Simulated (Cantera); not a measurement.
Adiabatic ignition

An adiabatic, constant-volume homogeneous reactor starts with 3.97 % C2H4, 20.2 % O2, 75.9 % N2, at 1250 K and 1.00 atm.

Detailed kinetics in Cantera: GRI-Mech 3.0 (53 species, 325 reactions). GRI-Mech 3.0 was tuned for natural gas; its chemistry of ethylene as a main component is partial and can be far from experiment.

```tsv
t (s)	T (K)	P (bar)	x C2H4	x O2	x CH2	x C2H6	x C2H
5.00e-6	1250	1.01	0.0397	0.202	<1e-12	<1e-12	<1e-12
2.06e-5	1250	1.01	0.0397	0.202	<1e-12	<1e-12	<1e-12
8.48e-5	1250	1.01	0.0397	0.202	<1e-12	4.97e-12	<1e-12
0.000349	2665	2.20	<1e-12	0.0827	<1e-12	<1e-12	<1e-12
0.00144	2671	2.20	<1e-12	0.0793	<1e-12	<1e-12	<1e-12
0.00592	2658	2.19	<1e-12	0.0753	<1e-12	<1e-12	<1e-12
0.0244	2657	2.19	<1e-12	0.0749	<1e-12	<1e-12	<1e-12
0.100	2657	2.19	<1e-12	0.0749	<1e-12	<1e-12	<1e-12
0.413	2657	2.19	<1e-12	0.0749	<1e-12	<1e-12	<1e-12
1.70	2657	2.19	<1e-12	0.0749	<1e-12	<1e-12	<1e-12
7.00	2657	2.19	<1e-12	0.0749	<1e-12	<1e-12	<1e-12
```
x: mole fraction; the columns are a selection and need not sum to one.

```yaml
time_of_steepest_temperature_rise: 0.177 ms
temperature at 7.00 s: 2657 K
equilibrium_temperature: 2657 K
x(C2H4) at 7.00 s: <1e-12 (gas-phase equilibrium <1e-12)
x(O2) at 7.00 s: 0.0749 (gas-phase equilibrium 0.0749)
x(CH2) at 7.00 s: <1e-12 (gas-phase equilibrium <1e-12)
```
